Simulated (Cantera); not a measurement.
Input (Python, Cantera) and output of one run.

```python
import numpy as np
import cantera as ct

gas_names = """
    H2O2 H2O
""".split()
cond_names = """
    Zr(a) Zr(b) Zr(L) ZrO2(a) ZrO2(b) ZrO2(L)
""".split()


# ... load() reads the species with a 1 bar reference pressure and builds the phases ...
species = {s.name: s for s in load("nasa_gas.yaml", gas_names) + load("nasa_condensed.yaml", cond_names)}
# Each term lists the table entries of one substance; the one whose range holds T is used.
reactions = {
    'Zr + 2 H2O2(g) = ZrO2 + 2 H2O(g)':
        [(-1, ['Zr(a)', 'Zr(b)', 'Zr(L)']), (-2, ['H2O2']), (1, ['ZrO2(a)', 'ZrO2(b)', 'ZrO2(L)']), (2, ['H2O'])],
}


def pick(names, T):
    return next(species[n] for n in names if species[n].thermo.min_temp <= T <= species[n].thermo.max_temp)


results = []
for label, terms in reactions.items():
    print(label)
    print("     T/K   dH/kJ  dS/(J/K)   dG/kJ   log10 K")
    for T in [623, 823, 1023, 1223, 1423, 1623, 1823, 2023, 2223, 2423, 2623]:
        used = [(nu, pick(names, T)) for nu, names in terms]
        dH = sum(nu * s.thermo.h(T) for nu, s in used) / 1e6
        dS = sum(nu * s.thermo.s(T) for nu, s in used) / 1e3
        dG = dH - T * dS / 1e3
        logK = -dG * 1e6 / (ct.gas_constant * T * np.log(10))
        results.append((label, T, dH, dS, dG, logK, [s.name for _, s in used]))
        print(f"{T:8g} {dH:8.1f} {dS:8.1f} {dG:8.1f} {logK:8.2f}")
```

Result:

```
Zr + 2 H2O2(g) = ZrO2 + 2 H2O(g)
     T/K   dH/kJ  dS/(J/K)   dG/kJ   log10 K
     623  -1304.6    -70.9  -1260.5   105.68
     823  -1303.4    -69.1  -1246.5    79.11
    1023  -1302.7    -68.4  -1232.8    62.94
    1223  -1306.0    -71.3  -1218.8    52.06
    1423  -1304.8    -70.4  -1204.7    44.22
    1623  -1298.5    -66.1  -1191.2    38.34
    1823  -1298.8    -66.3  -1178.0    33.75
    2023  -1299.5    -66.6  -1164.7    30.07
    2223  -1322.1    -77.3  -1150.3    27.03
    2423  -1324.5    -78.3  -1134.8    24.46
    2623  -1326.8    -79.2  -1119.0    22.28
```

Source: NASA polynomial tables (part measured, part estimated), evaluated in Cantera. Condensed species are held in their standard states even where they would react or evaporate.
